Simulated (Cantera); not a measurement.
**Reactions in the system H-Hg-N-O**

Standard-state values (1 bar) from the NASA 1993 polynomials, evaluated with Cantera. Values are per mole of reaction as written; species without (g) are pure solids or liquids, kept so even where they would boil at 1 bar.

2 Hg + H2O2(g) = 2 HgO + 2 H(g)

| T (K) | ΔH° (kJ) | ΔS° (J/K) | ΔG° (kJ) | log10 K |
|---|---|---|---|---|
| 575 | 401.2 | 7.8 | 396.7 | -36.03 |
| 600 | 402.2 | 9.6 | 396.5 | -34.51 |
| 625 | 403.3 | 11.4 | 396.2 | -33.11 |
| 650 | 404.4 | 13.0 | 395.9 | -31.81 |
| 675 | 405.4 | 14.6 | 395.5 | -30.61 |

3 H(g) + Hg + NO(g) = HgO + NH3(g)

```tsv
T (K)	ΔH° (kJ)	ΔS° (J/K)	ΔG° (kJ)	log10 K
575	-890.5	-388.7	-667.0	60.59
600	-891.0	-389.7	-657.3	57.22
625	-891.6	-390.5	-647.5	54.11
650	-892.1	-391.3	-637.7	51.25
675	-892.5	-392.0	-627.9	48.59
```
